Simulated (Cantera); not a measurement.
What does this Cantera script print?

```python
import numpy as np
import cantera as ct

gas_names = """
    H2O NO2 NH3 OH H N2 H2 ZrO2
""".split()
cond_names = """
    ZrN(s) ZrN(L) ZrO2(a) ZrO2(b) ZrO2(L) Zr(a) Zr(b) Zr(L)
""".split()


# ... load() reads the species with a 1 bar reference pressure and builds the phases ...
species = {s.name: s for s in load("nasa_gas.yaml", gas_names) + load("nasa_condensed.yaml", cond_names)}
# Each term lists the table entries of one substance; the one whose range holds T is used.
reactions = {
    '12 H2O(g) + NO2(g) + 7 ZrN = 8 NH3(g) + 7 ZrO2':
        [(-12, ['H2O']), (-1, ['NO2']), (-7, ['ZrN(s)', 'ZrN(L)']), (8, ['NH3']), (7, ['ZrO2(a)', 'ZrO2(b)', 'ZrO2(L)'])],
    '4 OH(g) + 2 ZrN = 2 ZrO2 + 4 H(g) + N2(g)':
        [(-4, ['OH']), (-2, ['ZrN(s)', 'ZrN(L)']), (2, ['ZrO2(a)', 'ZrO2(b)', 'ZrO2(L)']), (4, ['H']), (1, ['N2'])],
    'H2(g) + ZrO2(g) = Zr + 2 OH(g)':
        [(-1, ['H2']), (-1, ['ZrO2']), (1, ['Zr(a)', 'Zr(b)', 'Zr(L)']), (2, ['OH'])],
}


def pick(names, T):
    return next(species[n] for n in names if species[n].thermo.min_temp <= T <= species[n].thermo.max_temp)


results = []
for label, terms in reactions.items():
    print(label)
    print("     T/K   dH/kJ  dS/(J/K)   dG/kJ   log10 K")
    for T in [998, 1023, 1048, 1073, 1098, 1123, 1148, 1173]:
        used = [(nu, pick(names, T)) for nu, names in terms]
        dH = sum(nu * s.thermo.h(T) for nu, s in used) / 1e6
        dS = sum(nu * s.thermo.s(T) for nu, s in used) / 1e3
        dG = dH - T * dS / 1e3
        logK = -dG * 1e6 / (ct.gas_constant * T * np.log(10))
        results.append((label, T, dH, dS, dG, logK, [s.name for _, s in used]))
        print(f"{T:8g} {dH:8.1f} {dS:8.1f} {dG:8.1f} {logK:8.2f}")
```

Result:

```
12 H2O(g) + NO2(g) + 7 ZrN = 8 NH3(g) + 7 ZrO2
     T/K   dH/kJ  dS/(J/K)   dG/kJ   log10 K
     998  -2605.5   -862.0  -1745.2    91.34
    1023  -2603.9   -860.5  -1723.7    88.01
    1048  -2602.3   -859.0  -1702.2    84.84
    1073  -2600.7   -857.4  -1680.7    81.82
    1098  -2599.1   -856.0  -1659.3    78.94
    1123  -2597.5   -854.5  -1637.9    76.18
    1148  -2595.9   -853.1  -1616.6    73.55
    1173  -2594.2   -851.6  -1595.3    71.04
4 OH(g) + 2 ZrN = 2 ZrO2 + 4 H(g) + N2(g)
     T/K   dH/kJ  dS/(J/K)   dG/kJ   log10 K
     998   -724.0    -18.6   -705.4    36.92
    1023   -723.0    -17.6   -705.0    36.00
    1048   -722.1    -16.7   -704.6    35.12
    1073   -721.1    -15.8   -704.2    34.28
    1098   -720.1    -14.9   -703.8    33.48
    1123   -719.2    -14.1   -703.4    32.72
    1148   -718.3    -13.2   -703.1    31.99
    1173   -717.3    -12.4   -702.7    31.29
H2(g) + ZrO2(g) = Zr + 2 OH(g)
     T/K   dH/kJ  dS/(J/K)   dG/kJ   log10 K
     998    368.3      8.3    360.0   -18.84
    1023    368.5      8.5    359.8   -18.37
    1048    368.6      8.7    359.6   -17.92
    1073    368.8      8.8    359.3   -17.49
    1098    369.0      9.0    359.1   -17.08
    1123    369.2      9.2    358.9   -16.69
    1148    373.3     12.8    358.6   -16.32
    1173    373.4     12.9    358.3   -15.95
```

Source: NASA polynomial tables (part measured, part estimated), evaluated in Cantera. ZrN: taken at fixed stoichiometry. Condensed species are held in their standard states even where they would react or evaporate.
